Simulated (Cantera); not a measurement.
Charge: 1 mol Si, 1.4 mol HBr, 0.12 mol N2, at 70.0 Pa.

Method: chemical equilibrium by Gibbs-energy minimisation in Cantera with the NASA 1993 tables (ideal gas, pure condensed phases). Candidate condensed phases: Br2, Si, Si3N4; 28 gas species. N2 is the only nitrogen source here; it is nearly inert below about 1500 K, so the nitride shown seldom forms there in practice. Mutual solubility and eutectic melting of coexisting phases are not modelled. The tables' values for SiBr3, SiBr are old estimates; treat these amounts as uncertain. Equilibrium is a limit: real reactors are often held back by kinetics, nucleation or transport.

x: gas mole fraction; n: condensed amount in mol.

| T (K) | x H2 | x SiBr2 | x SiBr4 | x HBr | x Br | x N2 | x SiBr3 | n Si(s) | n Si3N4(s) | n Si(l) |
|---|---|---|---|---|---|---|---|---|---|---|
| 700 | 0.662 | 1.55e-5 | 0.329 | 0.00539 | 3.95e-10 | <1e-12 | 2.76e-5 | 0.470 | 0.0600 | 0 |
| 800 | 0.650 | 0.000403 | 0.322 | 0.0216 | 4.08e-8 | <1e-12 | 0.000278 | 0.474 | 0.0600 | 0 |
| 900 | 0.622 | 0.00492 | 0.305 | 0.0615 | 1.49e-6 | 1.59e-10 | 0.00161 | 0.482 | 0.0600 | 0 |
| 1000 | 0.564 | 0.0339 | 0.258 | 0.133 | 2.58e-5 | 2.33e-8 | 0.00596 | 0.485 | 0.0600 | 0 |
| 1100 | (withheld) | (withheld) | (withheld) | (withheld) | (withheld) | (withheld) | 0.0132 | (withheld) | 0.0600 | 0 |
| 1200 | 0.396 | 0.282 | 0.0454 | 0.261 | 0.00128 | 4.07e-5 | 0.0137 | 0.364 | 0.0600 | 0 |
| 1300 | 0.374 | 0.346 | 0.00700 | 0.260 | 0.00427 | 0.000711 | 0.00763 | 0.320 | 0.0595 | 0 |
| 1400 | 0.371 | 0.358 | 0.00107 | 0.246 | 0.0112 | 0.00819 | 0.00375 | 0.324 | 0.0542 | 0 |
| 1500 | 0.350 | 0.335 | 0.000177 | 0.219 | 0.0248 | 0.0677 | 0.00177 | 0.461 | 0.00851 | 0 |
| 1600 | 0.346 | 0.320 | (withheld) | 0.203 | (withheld) | 0.0769 | 0.000938 | 0.497 | 0 | 0 |
| 1700 | 0.341 | 0.294 | 9.12e-6 | 0.188 | 0.0924 | 0.0749 | 0.000509 | 0 | 0 | 0.520 |

Question: Fill in the missing entries.

Answer: 
- 1600, x SiBr4: 3.77e-5
- 1600, x Br: 0.0500
- 1100, x H2: 0.473
- 1100, x SiBr2: 0.136
- 1100, x SiBr4: 0.157
- 1100, x HBr: 0.217
- 1100, x Br: 0.000243
- 1100, x N2: 1.37e-6
- 1100, n Si(s): 0.449
